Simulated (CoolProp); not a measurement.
50 sccm (0 °C, 1 atm) of nitrogen bubbles through liquid n-dodecane at 344.6 K and leaves saturated at a total pressure of 0.0121 MPa (ideal gas phase). Each further row changes one setting.

Computed with CoolProp (reference Helmholtz-energy equation of state, Lemmon 2004). It is a short technical equation, of lower accuracy than the large ones.

```json
[
 {"case": "as stated", "vapour pressure (kPa)": "0.454", "mole fraction of vapour": "0.0375", "delivery (mg/min)": "14.8", "delivery (sccm)": "[?]", "change of delivery for a bath 1 K warmer (%)": "[?]"},
 {"case": "bath temperature 349.6 K", "vapour pressure (kPa)": "0.603", "mole fraction of vapour": "[?]", "delivery (mg/min)": "[?]", "delivery (sccm)": "2.62", "change of delivery for a bath 1 K warmer (%)": "6.0"},
 {"case": "total pressure 0.0242 MPa", "vapour pressure (kPa)": "0.454", "mole fraction of vapour": "[?]", "delivery (mg/min)": "7.26", "delivery (sccm)": "[?]", "change of delivery for a bath 1 K warmer (%)": "6.1"}
]
```

**Question.** What belongs in the gaps?

**Answer.** 
- as stated, delivery (sccm): 1.95
- as stated, change of delivery for a bath 1 K warmer (%): 6.2
- bath temperature 349.6 K, mole fraction of vapour: 0.0498
- bath temperature 349.6 K, delivery (mg/min): 19.9
- total pressure 0.0242 MPa, mole fraction of vapour: 0.0187
- total pressure 0.0242 MPa, delivery (sccm): 0.955
